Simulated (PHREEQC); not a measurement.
PHREEQC input (ion-association model, phreeqc.dat):

```
SOLUTION 1
  temp 25
  units mmol/kgw
  pH 7 charge
  N(5) 10.6
  Cu(2) 5.3
  S(6) 15.2
END
```

Output (species under 1e-08 mol/kgw left out):

```
Initial solution 1.

-----------------------------Solution composition------------------------------

	Elements           Molality       Moles

	Cu(2)             5.300e-03   5.300e-03
	N(5)              1.060e-02   1.060e-02
	S(6)              1.520e-02   1.520e-02

----------------------------Description of solution----------------------------

                                       pH  =   1.703      Charge balance
                                       pe  =   4.000
    Specific Conductance (µS/cm,  25°C)  = 9220
                        Density (g/cm³)  =   0.99890
                               Volume (L)  =   1.00359
                        Activity of water  =   0.999
                 Ionic strength (mol/kgw)  =   4.157e-02
                       Mass of water (kg)  =   1.000e+00
                 Total alkalinity (eq/kg)  =  -3.040e-02
                       Temperature (°C)  =  25.00
                  Electrical balance (eq)  =  -5.934e-15
 Percent error, 100*(Cat-|An|)/(Cat+|An|)  =  -0.00
                               Iterations  =   9
                                  Total H  = 1.110428e+02
                                  Total O  = 5.559882e+01

----------------------------Distribution of species----------------------------

                                               Log       Log       Log    mole V
   Species          Molality    Activity  Molality  Activity     Gamma  cm³/mol

   H+              2.303e-02   1.984e-02    -1.638    -1.703    -0.065      0.00
   H2O             5.551e+01   9.991e-01     1.744    -0.000     0.000     18.07
Cu(2)         5.300e-03
   Cu+2            4.002e-03   2.021e-03    -2.398    -2.694    -0.297    -26.16
   CuSO4           1.298e-03   1.311e-03    -2.887    -2.882     0.004     13.09
N(5)          1.060e-02
   NO3-            1.060e-02   8.684e-03    -1.975    -2.061    -0.087     29.66
S(6)          1.520e-02
   HSO4-           7.366e-03   6.127e-03    -2.133    -2.213    -0.080     40.44
   SO4-2           6.535e-03   3.177e-03    -2.185    -2.498    -0.313     15.16
   CuSO4           1.298e-03   1.311e-03    -2.887    -2.882     0.004     13.09

------------------------------Saturation indices-------------------------------

  Phase               SI** log IAP   log K(298 K,   1 atm)

  H2(g)           -11.45    -14.56   -3.10  H2
  H2O(g)           -1.50     -0.00    1.50  H2O
  O2(g)           -60.38    -63.27   -2.89  O2

**For a gas, SI = log10(fugacity). Fugacity = pressure * phi / 1 atm.
  For ideal gases, phi = 1.
```

Precipitation was switched off in this run. Rows of some solids may be left out of the saturation table. The pe isn't typed and stays at its default of 4, so the indices of metals, sulfur and redox gases mean little.
